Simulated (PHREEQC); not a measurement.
A made-up water analysis in mmol/kgw, 25 °C, pH 8.31:

```
constituent           mmol/kgw
--------------------  --------
Na                         551
K                         4.39
Ca                        9.53
Mg                        38.1
Cl                         512
S(6)                      75.6
Alkalinity (meq/kgw)     0.711
```

Valence states are taken as typed.

Model: Pitzer model, pitzer.dat, run in PHREEQC.

Question: Give the saturation index SI = log(IAP/K) of Magnesite (MgCO3), Nahcolite (NaHCO3), before anything precipitates. Which could form?

Answer: Magnesite +0.26; Nahcolite -3.48. Supersaturated: Magnesite. (pH 8.31.)
